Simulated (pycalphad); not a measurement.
An equivalent pycalphad script:

```python
from pycalphad import Database, equilibrium, calculate, variables as v
import numpy as np
db = Database('COST507.tdb')
comps = ['MG', 'AL', 'SI', 'MN', 'VA']
phases = ['AL11MN4', 'AL12MN', 'AL4MN', 'AL6MN', 'AL8MN5_D810', 'ALMGMN_T', 'ALMG_BETA', 'ALMG_EPS', 'ALMG_GAMMA', 'ALMNSI_ALPHA', 'ALMNSI_BETA', 'ALMNSI_DELTA', 'BCC_A2', 'CBCC_A12', 'CUB_A13', 'DIAMOND_A4', 'FCC_A1', 'HCP_A3', 'LIQUID', 'MG2SI', 'MN11SI19', 'MN3SI', 'MN5SI3', 'MN6SI', 'MN9SI2', 'MNSI']
eq = equilibrium(db, comps, phases, {v.X('AL'): 0.083, v.X('SI'): 0.101, v.X('MN'): 0.0129, v.T: np.arange(1650, 349, -25), v.P: 101325, v.N: 1}, output=['HM', 'SM'])
```

CALPHAD calculation (pycalphad, COST 507 light-alloy database (1999)), 1 atm. No gas phase is included, though pure Mg would boil below 1650 K. These are 1990s assessments: newer ones move some temperatures and phases. The system is extrapolated from its subsystems; higher-order compounds may be missing. Phase fractions are per mole of atoms. Kinetics are ignored, which matters at the lower temperatures.

Results at three of the temperatures:

```
T = 1650.00 K, P = 101325 Pa, N = 1 mol of atoms
G = -110065 J/mol, H = 48268 J/mol, S = 95.96 J/(mol K)  (SER reference)
chemical potentials (J/mol): Mg -105737, Al -127373, Si -126530, Mn -139191
phase             fraction      x(Mg)      x(Al)      x(Si)      x(Mn)
LIQUID              1.0000     0.8031     0.0830     0.1010     0.0129
```

```
T = 1025.00 K, P = 101325 Pa, N = 1 mol of atoms
G = -54983 J/mol, H = 22253 J/mol, S = 75.35 J/(mol K)  (SER reference)
chemical potentials (J/mol): Mg -50437, Al -65911, Si -80570, Mn -67354
phase             fraction      x(Mg)      x(Al)      x(Si)      x(Mn)
LIQUID              0.8185     0.8428     0.1014     0.0489     0.0069
MG2SI               0.1698     0.6667       none     0.3333       none
MN5SI3              0.0117       none       none     0.3750     0.6250
```

```
T = 375.00 K, P = 101325 Pa, N = 1 mol of atoms
G = -19530 J/mol, H = -6310 J/mol, S = 35.25 J/(mol K)  (SER reference)
chemical potentials (J/mol): Mg -12511, Al -16807, Si -69346, Mn -84014
phase             fraction      x(Mg)      x(Al)      x(Si)      x(Mn)
HCP_A3              0.5859     0.9903     0.0097   3.47e-14      1e-14
MG2SI               0.2933     0.6667       none     0.3333       none
ALMNSI_ALPHA        0.0742       none     0.7826     0.0435     0.1739
ALMG_GAMMA          0.0466     0.5860     0.4140       none       none
```

Changes of the phase set, refined by bisection:

```json
[
 {"T (K)": "1166.4", "phases above": "LIQUID", "phases below": "LIQUID + MN5SI3"},
 {"T (K)": "1135.1", "phases above": "LIQUID + MN5SI3", "phases below": "LIQUID + MG2SI + MN5SI3"},
 {"T (K)": "1012.5", "phases above": "LIQUID + MG2SI + MN5SI3", "phases below": "AL8MN5_D810 + LIQUID + MG2SI + MN5SI3"},
 {"T (K)": "1005.3", "phases above": "AL8MN5_D810 + LIQUID + MG2SI + MN5SI3", "phases below": "AL8MN5_D810 + LIQUID + MG2SI"},
 {"T (K)": "858.3", "phases above": "AL8MN5_D810 + LIQUID + MG2SI", "phases below": "AL8MN5_D810 + HCP_A3 + LIQUID + MG2SI"},
 {"T (K)": "813.6", "phases above": "AL8MN5_D810 + HCP_A3 + LIQUID + MG2SI", "phases below": "AL11MN4 + HCP_A3 + LIQUID + MG2SI"},
 {"T (K)": "811.1", "phases above": "AL11MN4 + HCP_A3 + LIQUID + MG2SI", "phases below": "ALMNSI_BETA + HCP_A3 + LIQUID + MG2SI"},
 {"T (K)": "785.5", "phases above": "ALMNSI_BETA + HCP_A3 + LIQUID + MG2SI", "phases below": "ALMNSI_BETA + HCP_A3 + MG2SI"},
 {"T (K)": "591.5", "phases above": "ALMNSI_BETA + HCP_A3 + MG2SI", "phases below": "ALMG_GAMMA + ALMNSI_BETA + HCP_A3 + MG2SI"},
 {"T (K)": "441.7", "phases above": "ALMG_GAMMA + ALMNSI_BETA + HCP_A3 + MG2SI", "phases below": "ALMG_GAMMA + ALMNSI_ALPHA + HCP_A3 + MG2SI"}
]
```

Database names, with the compositions (at.%) that they take in these runs: MN5SI3: Mn 62 Si 38; MG2SI: Mg 67 Si 33; AL8MN5_D810: Al 50-59 Mn 41-50; ALMNSI_BETA: Al 73 Mn 23 Si 4; ALMG_GAMMA: Mg 59 Al 41; ALMNSI_ALPHA: Al 78 Mn 17 Si 4. HCP_A3 is hcp. An entry "none" or "no" means that the model of the phase leaves that element out.
